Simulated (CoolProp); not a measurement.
A single-stage vapour-compression cycle with the fluid: evaporating at 307.15 K (dew point), condensing at 352.15 K (bubble point), superheat 2 K, subcooling 0 K, compressor efficiency 0.8, no pressure losses. The same conditions are run with several fluids, on thermodynamics alone (safety and materials aside).

The numbers come from the reference Helmholtz-energy equation of state of each fluid (R236FA: Pan 2012; R21: Platzer 1990; fluoroethane (R161): Wu 2012; acetone: Lemmon 2006; isohexane: Lemmon 2006; isobutene: Lemmon 2005) in CoolProp. The equations of Platzer and Polt are older, rougher fits.

| fluid | cooling COP | pressure ratio | discharge temperature (K) | refrigerating effect (kJ/kg) | volumetric capacity (kJ/m³) |
|---|---|---|---|---|---|
| R236FA | 3.77 | 3.35 | 352.1 | 82.0 | 1980 |
| R21 | 4.63 | 3.41 | 378.8 | 177 | 1850 |
| fluoroethane (R161) | 3.78 | 2.74 | 372.5 | 210 | 5680 |
| acetone | 4.81 | 4.68 | 376.4 | 427 | 445 |
| isohexane | 4.38 | 4.39 | 352.2 | 237 | 330 |
| isobutene | 4.17 | 3.02 | 355.0 | 236 | 2280 |

The compression ends wet for: R236FA; isohexane.
